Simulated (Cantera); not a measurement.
# Premixed flame

A freely propagating, adiabatic, planar premixed flame of C₂H₆ : O₂ : N₂ = 1 : 4.38 : 16.4 (molar parts), equivalence ratio 0.80, unburnt at 575 K and 10.0 bar; mixture-averaged transport, grid criteria slope 0.08 and curve 0.16, no radiation.

Detailed kinetics in Cantera: GRI-Mech 3.0 (53 species, 325 reactions). Burning velocities carry a grid error of a few per cent, more on coarse grids.

```csv
z (mm),T (K),u (m/s),x C₂H₆,x O₂,x C₂H₄,x CH₄,x CH₃,x NO
-0.164,576,0.548,0.0459,0.201,2.69e-6,2.09e-6,<1e-8,<1e-8
-0.109,581,0.554,0.0458,0.200,1.68e-5,1.02e-5,<1e-8,<1e-8
-0.0819,597,0.570,0.0455,0.199,7.34e-5,3.34e-5,<1e-8,<1e-8
-0.0546,675,0.648,0.0437,0.191,0.000472,0.000142,<1e-8,6.91e-8
-0.0273,1033,1.01,0.0309,0.156,0.00328,0.000618,9.70e-6,1.00e-6
-0.0137,1403,1.39,0.0131,0.118,0.00568,0.00109,0.000354,3.55e-6
0,1782,1.78,0.000667,0.0771,0.00219,0.000775,0.000591,7.56e-6
0.0137,1966,1.95,9.81e-7,0.0565,7.14e-5,7.52e-5,4.34e-5,1.25e-5
0.0273,2052,2.03,<1e-8,0.0491,1.02e-6,3.33e-6,1.89e-6,1.68e-5
0.0546,2142,2.10,<1e-8,0.0435,<1e-8,1.01e-8,<1e-8,2.30e-5
0.109,2210,2.16,<1e-8,0.0403,<1e-8,<1e-8,<1e-8,3.06e-5
0.218,2243,2.19,<1e-8,0.0390,<1e-8,<1e-8,<1e-8,3.92e-5
0.437,2252,2.19,<1e-8,0.0386,<1e-8,<1e-8,<1e-8,5.13e-5
```
x: mole fraction of selected species; z is measured from the peak of heat release.

* **laminar burning velocity**: 54.6 cm/s
* **thermal thickness**: 0.0546 mm
* **peak x(C₂H₄)**: 0.00570
* **peak x(CH₄)**: 0.00118
* **peak x(CH₃)**: 0.000790
* **grid points**: 142
